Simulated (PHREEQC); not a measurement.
1 mol of Pyrite (FeS2) reacts with 1 kg of water holding 0.056 mol MgCl2 at 25 °C by the database's rate law, with log area 0.4 (m² per mol), exponents 0.67, 0.5 (O2) and -0.11 (H+). O2 is buffered at 0.21 atm. No CO2 enters from the air. Solids allowed: Goethite. Others were left out.

Model: ion-association model, phreeqc.dat, run in PHREEQC.

| time (s) | pH | dissolved Fe (mol/kgw) | dissolved S (mol/kgw) | Goethite (mol) |
|---|---|---|---|---|
| 250000 | 3.28 | 9.33e-10 | 0.000324 | 0.000162 |
| 500000 | 3.02 | 3.74e-9 | 0.000605 | 0.000302 |
| 750000 | 2.86 | 9.09e-9 | 0.000872 | 0.000436 |
| 1000000 | 2.75 | 1.76e-8 | 0.00113 | 0.000565 |
| 1250000 | 2.66 | 3.00e-8 | 0.00138 | 0.000691 |
| 1500000 | 2.59 | 4.68e-8 | 0.00163 | 0.000814 |
| 1750000 | 2.53 | 6.86e-8 | 0.00187 | 0.000936 |
| 2000000 | 2.48 | 9.62e-8 | 0.00211 | 0.00106 |
| 2250000 | 2.44 | 1.30e-7 | 0.00235 | 0.00117 |
| 2500000 | 2.40 | 1.71e-7 | 0.00258 | 0.00129 |
| 2750000 | 2.36 | 2.19e-7 | 0.00281 | 0.00141 |
| 3000000 | 2.33 | 2.76e-7 | 0.00304 | 0.00152 |
| 3250000 | 2.30 | 3.42e-7 | 0.00327 | 0.00164 |
| 3500000 | 2.27 | 4.16e-7 | 0.00350 | 0.00175 |
| 3750000 | 2.24 | 5.01e-7 | 0.00372 | 0.00186 |
| 4000000 | 2.22 | 5.97e-7 | 0.00394 | 0.00197 |

Goethite from the start (pH 3.28).

Complexes and solids missing from the database can't appear.
